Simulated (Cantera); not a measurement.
A Cantera script and what it prints.

```python
import numpy as np
import cantera as ct

gas_names = """
    O2 N2
""".split()
cond_names = """
    Cr(cr) CrN(s) Cr2N(s) Cr2O3(s)
""".split()


# ... load() reads the species with a 1 bar reference pressure and builds the phases ...
species = {s.name: s for s in load("nasa_gas.yaml", gas_names) + load("nasa_condensed.yaml", cond_names)}
T = 925
g = {n: (s.thermo.h(T) - T * s.thermo.s(T)) / (ct.gas_constant * T * np.log(10)) for n, s in species.items()}
valid = cond_names  # the entries whose range holds T


def stable(la, lb):
    # potentials (over RT ln 10) of the two non-metals from log10 p(O2) and log10 p(N2) in bar
    mu = {}
    mu["O"] = (g["O2"] + la) / 2
    mu["N"] = (g["N2"] + lb) / 2
    cost = {}
    for n in valid:
        c = species[n].composition
        cost[n] = (g[n] - sum(c.get(e, 0) * m for e, m in mu.items())) / c["Cr"]
    return min(cost, key=cost.get)


results = []
for lb in [0, -2.1, -4.2, -6.3, -8.4, -10.5, -12.6, -14.7, -16.8, -18.9, -21]:
    row = [stable(la, lb) for la in [-43, -40.8, -38.7, -36.6, -34.4, -32.2, -30.1, -28, -25.8, -23.7, -21.5, -19.4, -17.2, -15, -12.9, -10.8, -8.6, -6.5, -4.3, -2.1, 0]]
    results.append(row)
    print(f"{lb:6.1f}  " + " ".join(f"{valid.index(n):x}" for n in row))
print("key: " + ", ".join(f"{i:x} {n}" for i, n in enumerate(valid)))
```

Result:

```
   0.0  1 1 1 1 1 1 1 3 3 3 3 3 3 3 3 3 3 3 3 3 3
  -2.1  1 1 1 1 1 1 3 3 3 3 3 3 3 3 3 3 3 3 3 3 3
  -4.2  2 2 2 2 2 3 3 3 3 3 3 3 3 3 3 3 3 3 3 3 3
  -6.3  2 2 2 2 2 3 3 3 3 3 3 3 3 3 3 3 3 3 3 3 3
  -8.4  0 0 0 0 0 3 3 3 3 3 3 3 3 3 3 3 3 3 3 3 3
 -10.5  0 0 0 0 0 3 3 3 3 3 3 3 3 3 3 3 3 3 3 3 3
 -12.6  0 0 0 0 0 3 3 3 3 3 3 3 3 3 3 3 3 3 3 3 3
 -14.7  0 0 0 0 0 3 3 3 3 3 3 3 3 3 3 3 3 3 3 3 3
 -16.8  0 0 0 0 0 3 3 3 3 3 3 3 3 3 3 3 3 3 3 3 3
 -18.9  0 0 0 0 0 3 3 3 3 3 3 3 3 3 3 3 3 3 3 3 3
 -21.0  0 0 0 0 0 3 3 3 3 3 3 3 3 3 3 3 3 3 3 3 3
key: 0 Cr(cr), 1 CrN(s), 2 Cr2N(s), 3 Cr2O3(s)
```

Cantera with NASA thermochemical tables; ideal gases at 1 bar, condensed phases pure.
